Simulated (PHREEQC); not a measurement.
PHREEQC input (ion-association model, wateq4f.dat):

```
SOLUTION 1
  temp 25
  units mg/kgw
  pH 3.87
  pe 9
  Na 780
  K 29.2
  Ca 1280
  Mg 238
  Cl 220
  S(6) 5520 as SO4
  Al 0.684
  Cu(2) 8.4
  Fe(3) 5.43
END
```

Output (species under 1e-08 mol/kgw left out):

```
Initial solution 1.

-----------------------------Solution composition------------------------------

	Elements           Molality       Moles

	Al                2.535e-05   2.535e-05
	Ca                3.194e-02   3.194e-02
	Cl                6.205e-03   6.205e-03
	Cu(2)             1.322e-04   1.322e-04
	Fe(3)             9.723e-05   9.723e-05
	K                 7.468e-04   7.468e-04
	Mg                9.789e-03   9.789e-03
	Na                3.393e-02   3.393e-02
	S(6)              5.746e-02   5.746e-02

----------------------------Description of solution----------------------------

                                       pH  =   3.870
                                       pe  =   9.000
                        Activity of water  =   0.998
                 Ionic strength (mol/kgw)  =   1.370e-01
                       Mass of water (kg)  =   1.000e+00
                 Total alkalinity (eq/kg)  =  -4.999e-04
                       Temperature (°C)  =  25.00
                  Electrical balance (eq)  =  -2.065e-03
 Percent error, 100*(Cat-|An|)/(Cat+|An|)  =  -1.31
                               Iterations  =   9
                                  Total H  = 1.110129e+02
                                  Total O  = 5.573615e+01

----------------------------Distribution of species----------------------------

                                               Log       Log       Log    mole V
   Species          Molality    Activity  Molality  Activity     Gamma  cm³/mol

   H+              1.660e-04   1.349e-04    -3.780    -3.870    -0.090      0.00
   H2O             5.551e+01   9.980e-01     1.744    -0.001     0.000     18.07
Al            2.535e-05
   AlSO4+          1.677e-05   1.266e-05    -4.776    -4.898    -0.122     (0)
   Al(SO4)2-       6.346e-06   4.792e-06    -5.197    -5.320    -0.122     (0)
   Al+3            2.166e-06   3.345e-07    -5.664    -6.476    -0.811     (0)
   AlOH+2          7.021e-08   2.458e-08    -7.154    -7.609    -0.456     (0)
Ca            3.194e-02
   Ca+2            1.747e-02   6.243e-03    -1.758    -2.205    -0.447     (0)
   CaSO4           1.445e-02   1.491e-02    -1.840    -1.827     0.014     (0)
   CaHSO4+         1.542e-05   1.178e-05    -4.812    -4.929    -0.117     (0)
Cl            6.205e-03
   Cl-             6.205e-03   4.596e-03    -2.207    -2.338    -0.130     (0)
   CuCl+           4.281e-07   3.195e-07    -6.368    -6.495    -0.127     (0)
   FeCl+2          7.669e-08   2.601e-08    -7.115    -7.585    -0.470     (0)
Cu(2)         1.322e-04
   Cu+2            7.059e-05   2.583e-05    -4.151    -4.588    -0.437     (0)
   CuSO4           6.116e-05   6.313e-05    -4.213    -4.200     0.014     (0)
   CuCl+           4.281e-07   3.195e-07    -6.368    -6.495    -0.127     (0)
Fe(3)         9.723e-05
   FeSO4+          3.223e-05   2.459e-05    -4.492    -4.609    -0.117     (0)
   Fe(OH)2+        2.851e-05   2.193e-05    -4.545    -4.659    -0.114     (0)
   FeOH+2          2.639e-05   8.950e-06    -4.579    -5.048    -0.470     (0)
   Fe(SO4)2-       8.427e-06   6.439e-06    -5.074    -5.191    -0.117     (0)
   Fe+3            1.213e-06   1.874e-07    -5.916    -6.727    -0.811     (0)
   Fe2(OH)2+4      1.595e-07   2.156e-09    -6.797    -8.666    -1.869     (0)
   FeCl+2          7.669e-08   2.601e-08    -7.115    -7.585    -0.470     (0)
   FeHSO4+2        2.605e-08   8.883e-09    -7.584    -8.051    -0.467     (0)
   Fe(OH)3         2.025e-08   2.090e-08    -7.694    -7.680     0.014     (0)
K             7.468e-04
   K+              6.908e-04   5.117e-04    -3.161    -3.291    -0.130     (0)
   KSO4-           5.594e-05   4.303e-05    -4.252    -4.366    -0.114     (0)
Mg            9.789e-03
   MgSO4           4.947e-03   5.105e-03    -2.306    -2.292     0.014     (0)
   Mg+2            4.843e-03   1.820e-03    -2.315    -2.740    -0.425     (0)
Na            3.393e-02
   Na+             3.202e-02   2.447e-02    -1.495    -1.611    -0.117     (0)
   NaSO4-          1.909e-03   1.468e-03    -2.719    -2.833    -0.114     (0)
S(6)          5.746e-02
   SO4-2           3.574e-02   1.197e-02    -1.447    -1.922    -0.475     (0)
   CaSO4           1.445e-02   1.491e-02    -1.840    -1.827     0.014     (0)
   MgSO4           4.947e-03   5.105e-03    -2.306    -2.292     0.014     (0)
   NaSO4-          1.909e-03   1.468e-03    -2.719    -2.833    -0.114     (0)
   HSO4-           2.079e-04   1.570e-04    -3.682    -3.804    -0.122     (0)
   CuSO4           6.116e-05   6.313e-05    -4.213    -4.200     0.014     (0)
   KSO4-           5.594e-05   4.303e-05    -4.252    -4.366    -0.114     (0)
   FeSO4+          3.223e-05   2.459e-05    -4.492    -4.609    -0.117     (0)
   AlSO4+          1.677e-05   1.266e-05    -4.776    -4.898    -0.122     (0)
   CaHSO4+         1.542e-05   1.178e-05    -4.812    -4.929    -0.117     (0)
   Fe(SO4)2-       8.427e-06   6.439e-06    -5.074    -5.191    -0.117     (0)
   Al(SO4)2-       6.346e-06   4.792e-06    -5.197    -5.320    -0.122     (0)
   FeHSO4+2        2.605e-08   8.883e-09    -7.584    -8.051    -0.467     (0)

------------------------------Saturation indices-------------------------------

  Phase               SI** log IAP   log K(298 K,   1 atm)

  Al(OH)3(a)       -5.67      5.13   10.80  Al(OH)3
  AlumK            -8.45    -13.62   -5.17  KAl(SO4)2:12H2O
  Alunite          -1.95     -3.35   -1.40  KAl3(SO4)2(OH)6
  Antlerite        -8.50     -0.21    8.29  Cu3(OH)4SO4
  Atacamite        -7.25      0.09    7.34  Cu2(OH)3Cl
  Basaluminite    -11.83     10.87   22.70  Al4(OH)10SO4
  Boehmite         -3.45      5.13    8.58  AlOOH
  Brochantite     -12.40      2.94   15.34  Cu4(OH)6SO4
  Brucite         -11.84      5.00   16.84  Mg(OH)2
  Chalcanthite     -3.87     -6.51   -2.64  CuSO4:5H2O
  Cu(OH)2          -5.49      3.15    8.64  Cu(OH)2
  CuOCuSO4        -14.89     -3.36   11.53  CuO:CuSO4
  CuSO4            -9.52     -6.51    3.01  CuSO4
  Diaspore         -1.75      5.13    6.88  AlOOH
  Epsomite         -2.53     -4.67   -2.14  MgSO4:7H2O
  Fe(OH)2.7Cl.3     6.06      3.02   -3.04  Fe(OH)2.7Cl0.3
  Fe(OH)3(a)       -0.01      4.88    4.89  Fe(OH)3
  Gibbsite         -2.98      5.13    8.11  Al(OH)3
  Goethite          5.88      4.88   -1.00  FeOOH
  Gypsum            0.45     -4.13   -4.58  CaSO4:2H2O
  H2(g)           -25.74    -28.89   -3.15  H2
  H2O(g)           -1.51     -0.00    1.51  H2O
  Halite           -5.53     -3.95    1.58  NaCl
  Hematite         13.77      9.76   -4.01  Fe2O3
  Jarosite(ss)      5.66     -4.17   -9.83  (K0.77Na0.03H0.2)Fe3(SO4)2(OH)6
  Jarosite-K        5.11     -4.10   -9.21  KFe3(SO4)2(OH)6
  Jarosite-Na       2.86     -2.42   -5.28  NaFe3(SO4)2(OH)6
  JarositeH         0.71     -4.68   -5.39  (H3O)Fe3(SO4)2(OH)6
  Jurbanite        -1.30     -4.53   -3.23  AlOHSO4
  Langite         -13.85      2.94   16.79  Cu4(OH)6SO4:H2O
  Maghemite         3.38      9.76    6.39  Fe2O3
  Melanothallite  -12.99     -9.26    3.73  CuCl2
  Mirabilite       -4.04     -5.15   -1.11  Na2SO4:10H2O
  O2(g)           -31.71    -34.60   -2.89  O2
  Portlandite     -17.27      5.53   22.80  Ca(OH)2
  Tenorite         -4.47      3.15    7.62  CuO
  Thenardite       -4.97     -5.14   -0.18  Na2SO4

**For a gas, SI = log10(fugacity). Fugacity = pressure * phi / 1 atm.
  For ideal gases, phi = 1.
```

This is a speciation only: nothing precipitates in the calculation. Saturation is exceeded, for instance for Jarosite-K, Jarosite-Na; the values hold only as long as no solid forms. Complexes and solids missing from the database can't appear. Rows of some solids may be left out of the saturation table.
